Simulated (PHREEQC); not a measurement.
0.014 g of hydrous ferric oxide (600 m²/g; 0.2 weak and 0.005 strong sites per Fe, Dzombak-Morel constants, diffuse double layer) in 1 kg of water with 0.001 mol/kgw of an inert sodium salt and 1.6e-07 mol/kgw ZnCl2, 4e-05 mol/kgw NaAsO2 and 6.6e-08 mol/kgw CaCl2, at 25 °C; the pH is set by adding NaOH or the inert anion's acid. No oxygen is let in. CO2 from the air is kept out. No solid was allowed to form.

All values are PHREEQC results (ion-association model, wateq4f.dat), not measurements.

| pH | Zn sorbed (%) | As sorbed (%) | Ca sorbed (%) |
|---|---|---|---|
| 4 | 0.0 | 52.6 | 0.0 |
| 4.67 | 0.0 | 56.3 | 0.0 |
| 5.33 | 0.5 | 58.3 | 0.0 |
| 6 | 6.7 | 59.3 | 0.0 |
| 6.67 | … | 59.6 | 0.0 |
| 7.33 | … | 59.6 | 0.1 |
| 8 | … | … | 2.1 |
| 8.67 | 99.9 | 56.5 | 26.7 |
| 9.33 | 99.9 | 48.1 | 85.7 |
| 10 | 99.9 | 30.8 | … |
| 10.67 | 99.9 | 12.5 | 99.9 |
| 11.33 | 99.8 | 3.2 | 100.0 |
| 12 | 97.4 | 0.4 | 100.0 |

Task: What belongs in the gaps?

Result: 
- 6.67, Zn sorbed (%): 51.6
- 7.33, Zn sorbed (%): 94.1
- 8, Zn sorbed (%): 99.6
- 8, As sorbed (%): 59.0
- 10, Ca sorbed (%): 99.2
